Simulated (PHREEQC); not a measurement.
Dissolve 0.0018 mol/kgw HCl, 0.0026 mol/kgw MnSO4 and 8.9e-05 mol/kgw Fe2(SO4)3 at 25 °C and 100 atm. Closed to the air; pH follows from the charge balance.

All values are PHREEQC results (ion-association model, phreeqc.dat), not measurements.

Q: Give the saturation index SI = log(IAP/K) of Goethite (FeOOH), Hematite (Fe2O3), before anything precipitates. Which could form?

A: Goethite +4.27; Hematite +10.54. Supersaturated: Goethite, Hematite. (pH 2.82.)

Under pressure, the constants of complexes without a molar volume in the database are unreliable.
